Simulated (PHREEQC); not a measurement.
PHREEQC input (ion-association model, phreeqc.dat):

```
SOLUTION 1
  temp 80
  units mmol/kgw
  pH 7 charge
  B 0.188
  F 0.752
  Cu(2) 0.094
  N(5) 0.00035
END
```

Output (species under 1e-12 mol/kgw left out):

```
Initial solution 1.

-----------------------------Solution composition------------------------------

	Elements           Molality       Moles

	B                 1.880e-04   1.880e-04
	Cu(2)             9.400e-05   9.400e-05
	F                 7.520e-04   7.520e-04
	N(5)              3.500e-07   3.500e-07

----------------------------Description of solution----------------------------

                                       pH  =   3.687      Charge balance
                                       pe  =   4.000
    Specific Conductance (µS/cm,  80°C)  = 260
                        Density (g/cm³)  =   0.97181
                               Volume (L)  =   1.02904
                        Activity of water  =   1.000
                 Ionic strength (mol/kgw)  =   4.914e-04
                       Mass of water (kg)  =   1.000e+00
                 Total alkalinity (eq/kg)  =  -5.644e-04
                       Temperature (°C)  =  80.00
                  Electrical balance (eq)  =   5.865e-16
 Percent error, 100*(Cat-|An|)/(Cat+|An|)  =   0.00
                               Iterations  =   7
                                  Total H  = 1.110136e+02
                                  Total O  = 5.550678e+01

----------------------------Distribution of species----------------------------

                                               Log       Log       Log    mole V
   Species          Molality    Activity  Molality  Activity     Gamma  cm³/mol

   H+              2.113e-04   2.056e-04    -3.675    -3.687    -0.012      0.00
   OH-             1.290e-09   1.254e-09    -8.889    -8.902    -0.012     -4.68
   H2O             5.551e+01   1.000e+00     1.744    -0.000     0.000     18.54
B             1.880e-04
   H3BO3           1.875e-04   1.876e-04    -3.727    -3.727     0.000     41.75
   BF2(OH)2-       3.853e-07   3.746e-07    -6.414    -6.426    -0.012     (0)
   BF(OH)3-        4.820e-08   4.685e-08    -7.317    -7.329    -0.012     (0)
   BF3OH-          1.433e-08   1.393e-08    -7.844    -7.856    -0.012     (0)
   BF4-            4.355e-09   4.234e-09    -8.361    -8.373    -0.012     (0)
   H2BO3-          1.261e-09   1.225e-09    -8.899    -8.912    -0.012     (0)
Cu(2)         9.400e-05
   Cu+2            9.307e-05   8.325e-05    -4.031    -4.080    -0.048    -28.41
   CuF+            9.204e-07   8.947e-07    -6.036    -6.048    -0.012     (0)
   CuOH+           4.166e-09   4.050e-09    -8.380    -8.393    -0.012     (0)
   Cu2(OH)2+2      8.078e-10   7.213e-10    -9.093    -9.142    -0.049     (0)
   Cu(OH)2         4.115e-11   4.116e-11   -10.386   -10.386     0.000     (0)
F             7.520e-04
   F-              3.969e-04   3.858e-04    -3.401    -3.414    -0.012     -2.70
   HF              3.521e-04   3.521e-04    -3.453    -3.453     0.000     13.90
   CuF+            9.204e-07   8.947e-07    -6.036    -6.048    -0.012     (0)
   HF2-            5.989e-07   5.822e-07    -6.223    -6.235    -0.012     22.25
   BF2(OH)2-       3.853e-07   3.746e-07    -6.414    -6.426    -0.012     (0)
   BF(OH)3-        4.820e-08   4.685e-08    -7.317    -7.329    -0.012     (0)
   BF3OH-          1.433e-08   1.393e-08    -7.844    -7.856    -0.012     (0)
   BF4-            4.355e-09   4.234e-09    -8.361    -8.373    -0.012     (0)
N(5)          3.500e-07
   NO3-            3.500e-07   3.402e-07    -6.456    -6.468    -0.012     32.09

------------------------------Saturation indices-------------------------------

  Phase               SI** log IAP   log K(353 K,   1 atm)

  H2(g)           -15.60    -18.72   -3.13  H2
  H2O(g)           -0.33     -0.00    0.33  H2O
  O2(g)           -36.84    -39.94   -3.11  O2

**For a gas, SI = log10(fugacity). Fugacity = pressure * phi / 1 atm.
  For ideal gases, phi = 1.
```

Precipitation was switched off in this run. Complexes and solids missing from the database can't appear. Constants without temperature data keep their 25 °C values here. Real BF4- forms and hydrolyses slowly; the run takes it at equilibrium. Rows of some solids may be left out of the saturation table. The pe isn't typed and stays at its default of 4, so the indices of metals, sulfur and redox gases mean little. Solids whose constants lack an enthalpy keep their 25 °C log K in the table.
